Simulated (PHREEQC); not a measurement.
Consider water at 25 °C with 0.042 mol KH2PO4, 0.00023 mol Na2SO4 and 0.026 mol NaCl per kg of water. It is in equilibrium with CO2 at log p = -3.5 (atm). Otherwise closed; pH follows from the charge balance.

Computed with PHREEQC (ion-association model, phreeqc.dat).

**Question.** Give the saturation index SI = log(IAP/K) of Halite (NaCl), Sylvite (KCl), before anything precipitates. Which could form?

**Answer.** Halite -4.93; Sylvite -4.06. All of them are undersaturated. (pH 4.53.)
